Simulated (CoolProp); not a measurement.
Saturation properties of CF3OCH3 (HFE-143m) (Tc = 104.8 °C, pc = 3.645 MPa, ω = 0.289).

The numbers come from the reference Helmholtz-energy equation of state, Akasaka 2012 in CoolProp.

| T (°C) | p (MPa) | enthalpy of vaporisation (kJ/kg) | liquid cp (kJ/(kg K)) |
|---|---|---|---|
| -17.85 | 0.1293 | 210.5 | 1.355 |
| -8.55 | 0.1873 | 204.1 | 1.375 |
| 0.75 | 0.2636 | 197.4 | 1.398 |
| 10.15 | 0.3628 | 190.2 | 1.424 |
| 19.45 | 0.4866 | 182.7 | 1.454 |
| 28.75 | 0.6399 | 174.6 | 1.490 |
| 38.15 | 0.8292 | 165.7 | 1.533 |
| 47.45 | 1.055 | 156.1 | 1.587 |
| 56.85 | 1.326 | 145.4 | 1.657 |
| 66.15 | 1.643 | 133.4 | 1.755 |

It boils at -23.6 °C under 1 atm.
